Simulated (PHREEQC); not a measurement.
Part of a PHREEQC output (ion-association model, wateq4f.dat) (species under 1e-09 mol/kgw left out):

```
Initial solution 1.

-----------------------------Solution composition------------------------------

	Elements           Molality       Moles

	Cl                1.500e-02   1.500e-02
	Cu(2)             1.200e-02   1.200e-02
	N(5)              2.400e-02   2.400e-02
	Na                1.280e-01   1.280e-01
	S(6)              6.400e-02   6.400e-02

----------------------------Description of solution----------------------------

                                       pH  =   2.291      Charge balance
                                       pe  =   4.000
                        Activity of water  =   0.996
                 Ionic strength (mol/kgw)  =   1.889e-01
                       Mass of water (kg)  =   1.000e+00
                 Total alkalinity (eq/kg)  =  -1.500e-02
                       Temperature (°C)  =  25.00
                  Electrical balance (eq)  =  -2.108e-13
 Percent error, 100*(Cat-|An|)/(Cat+|An|)  =  -0.00
                               Iterations  =  10
                                  Total H  = 1.110274e+02
                                  Total O  = 5.583422e+01

----------------------------Distribution of species----------------------------

                                               Log       Log       Log    mole V
   Species          Molality    Activity  Molality  Activity     Gamma  cm³/mol

   H+              6.400e-03   5.119e-03    -2.194    -2.291    -0.097      0.00
   H2O             5.551e+01   9.960e-01     1.744    -0.002     0.000     18.07
Cl            1.500e-02
   Cl-             1.491e-02   1.068e-02    -1.826    -1.971    -0.145     (0)
   CuCl+           8.650e-05   6.251e-05    -4.063    -4.204    -0.141     (0)
   CuCl2           3.433e-07   3.585e-07    -6.464    -6.445     0.019     (0)
Cu(2)         1.200e-02
   Cu+2            6.530e-03   2.175e-03    -2.185    -2.663    -0.478     (0)
   CuSO4           5.383e-03   5.622e-03    -2.269    -2.250     0.019     (0)
   CuCl+           8.650e-05   6.251e-05    -4.063    -4.204    -0.141     (0)
   CuCl2           3.433e-07   3.585e-07    -6.464    -6.445     0.019     (0)
   CuOH+           5.855e-09   4.231e-09    -8.232    -8.374    -0.141     (0)
N(5)          2.400e-02
   NO3-            2.400e-02   1.679e-02    -1.620    -1.775    -0.155     (0)
Na            1.280e-01
   Na+             1.204e-01   8.988e-02    -0.919    -1.046    -0.127     (0)
   NaSO4-          7.610e-03   5.704e-03    -2.119    -2.244    -0.125     (0)
S(6)          6.400e-02
   SO4-2           4.241e-02   1.266e-02    -1.373    -1.897    -0.525     (0)
   HSO4-           8.600e-03   6.303e-03    -2.066    -2.200    -0.135     (0)
   NaSO4-          7.610e-03   5.704e-03    -2.119    -2.244    -0.125     (0)
   CuSO4           5.383e-03   5.622e-03    -2.269    -2.250     0.019     (0)

------------------------------Saturation indices-------------------------------

  Phase               SI** log IAP   log K(298 K,   1 atm)

  Antlerite        -9.02     -0.73    8.29  Cu3(OH)4SO4
  Atacamite        -7.77     -0.43    7.34  Cu2(OH)3Cl
  Brochantite     -14.15      1.19   15.34  Cu4(OH)6SO4
  Chalcanthite     -1.93     -4.57   -2.64  CuSO4:5H2O
  Cu(OH)2          -6.72      1.92    8.64  Cu(OH)2
  Cu2(OH)3NO3      -9.47     -0.23    9.24  Cu2(OH)3NO3
  CuOCuSO4        -14.17     -2.64   11.53  CuO:CuSO4
  CuSO4            -7.57     -4.56    3.01  CuSO4
  H2(g)           -12.58    -15.73   -3.15  H2
  H2O(g)           -1.51     -0.00    1.51  H2O
  Halite           -4.60     -3.02    1.58  NaCl
  Langite         -15.61      1.18   16.79  Cu4(OH)6SO4:H2O
  Melanothallite  -10.34     -6.61    3.73  CuCl2
  Mirabilite       -2.89     -4.01   -1.11  Na2SO4:10H2O
  O2(g)           -58.03    -60.92   -2.89  O2
  Tenorite         -5.70      1.92    7.62  CuO
  Thenardite       -3.81     -3.99   -0.18  Na2SO4

**For a gas, SI = log10(fugacity). Fugacity = pressure * phi / 1 atm.
  For ideal gases, phi = 1.
```

Problem. What share of the Na does its main species hold, and what mean charge does dissolved Na carry?

Solution. Na+ holds 94 % of the Na; over all its species the charge per Na is 0.88.

Precipitation was switched off in this run. Rows of some solids may be left out of the saturation table. The pe isn't typed and stays at its default of 4, so the indices of metals, sulfur and redox gases mean little.
